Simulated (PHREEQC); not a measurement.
Part of a PHREEQC output (ion-association model, wateq4f.dat) (species under 1e-09 mol/kgw left out):

```
Initial solution 1.

-----------------------------Solution composition------------------------------

	Elements           Molality       Moles

	As(5)             3.100e-04   3.100e-04
	Cl                8.100e-02   8.100e-02
	Mn(2)             1.100e-02   1.100e-02
	Na                3.600e-01   3.600e-01
	S(6)              1.910e-01   1.910e-01

----------------------------Description of solution----------------------------

                                       pH  =   1.694      Charge balance
                                       pe  =   4.000
                        Activity of water  =   0.989
                 Ionic strength (mol/kgw)  =   4.687e-01
                       Mass of water (kg)  =   1.000e+00
                 Total alkalinity (eq/kg)  =  -8.131e-02
                       Temperature (°C)  =  20.00
                  Electrical balance (eq)  =   2.776e-17
 Percent error, 100*(Cat-|An|)/(Cat+|An|)  =   0.00
                               Iterations  =  10
                                  Total H  = 1.110944e+02
                                  Total O  = 5.627146e+01

----------------------------Distribution of species----------------------------

                                               Log       Log       Log    mole V
   Species          Molality    Activity  Molality  Activity     Gamma  cm³/mol

   H+              2.632e-02   2.021e-02    -1.580    -1.694    -0.115      0.00
   H2O             5.551e+01   9.893e-01     1.744    -0.005     0.000     18.05
As(5)         3.100e-04
   H3AsO4          2.222e-04   2.475e-04    -3.653    -3.606     0.047     (0)
   H2AsO4-         8.781e-05   6.443e-05    -4.056    -4.191    -0.134     (0)
Cl            8.100e-02
   Cl-             8.051e-02   5.235e-02    -1.094    -1.281    -0.187     (0)
   MnCl+           4.725e-04   3.245e-04    -3.326    -3.489    -0.163     (0)
   MnCl2           6.657e-06   7.415e-06    -5.177    -5.130     0.047     (0)
   MnCl3-          1.557e-07   1.069e-07    -6.808    -6.971    -0.163     (0)
Mn(2)         1.100e-02
   Mn+2            5.924e-03   1.521e-03    -2.227    -2.818    -0.590     (0)
   MnSO4           4.597e-03   5.121e-03    -2.338    -2.291     0.047     (0)
   MnCl+           4.725e-04   3.245e-04    -3.326    -3.489    -0.163     (0)
   MnCl2           6.657e-06   7.415e-06    -5.177    -5.130     0.047     (0)
   MnCl3-          1.557e-07   1.069e-07    -6.808    -6.971    -0.163     (0)
Na            3.600e-01
   Na+             3.263e-01   2.324e-01    -0.486    -0.634    -0.147     (0)
   NaSO4-          3.373e-02   2.352e-02    -1.472    -1.629    -0.157     (0)
S(6)          1.910e-01
   SO4-2           9.790e-02   2.086e-02    -1.009    -1.681    -0.672     (0)
   HSO4-           5.477e-02   3.683e-02    -1.261    -1.434    -0.172     (0)
   NaSO4-          3.373e-02   2.352e-02    -1.472    -1.629    -0.157     (0)
   MnSO4           4.597e-03   5.121e-03    -2.338    -2.291     0.047     (0)

------------------------------Saturation indices-------------------------------

  Phase               SI** log IAP   log K(293 K,   1 atm)

  As2O5(cr)       -15.52     -7.20    8.32  As2O5
  Birnessite      -31.65     11.95   43.60  MnO2
  H2(g)           -11.39    -14.52   -3.13  H2
  H2O(g)           -1.65     -0.00    1.64  H2O
  Halite           -3.49     -1.91    1.57  NaCl
  Hausmannite     -49.20     13.08   62.29  Mn3O4
  Manganite       -19.08      6.26   25.34  MnOOH
  Mirabilite       -1.64     -3.00   -1.35  Na2SO4:10H2O
  Mn3(AsO4)2:8H2O -19.14    -47.84  -28.71  Mn3(AsO4)2:8H2O
  MnCl2:4H2O       -7.89     -5.40    2.49  MnCl2:4H2O
  MnSO4            -7.36     -4.50    2.86  MnSO4
  Nsutite         -30.61     11.95   42.56  MnO2
  O2(g)           -62.14    -65.00   -2.85  O2
  Pyrochroite     -14.64      0.56   15.20  Mn(OH)2
  Pyrolusite      -30.24     11.95   42.19  MnO2
  Thenardite       -2.78     -2.95   -0.17  Na2SO4

**For a gas, SI = log10(fugacity). Fugacity = pressure * phi / 1 atm.
  For ideal gases, phi = 1.
```

Q: What share of the S does its main species hold, and what mean charge does dissolved S carry?

A: SO4-2 holds 51 % of the S; over all its species the charge per S is -1.49.

This is a speciation only: nothing precipitates in the calculation. Complexes and solids missing from the database can't appear. The database has no arsenate complexes of Mn. Rows of some solids may be left out of the saturation table. The pe isn't typed and stays at its default of 4, so the indices of metals, sulfur and redox gases mean little.
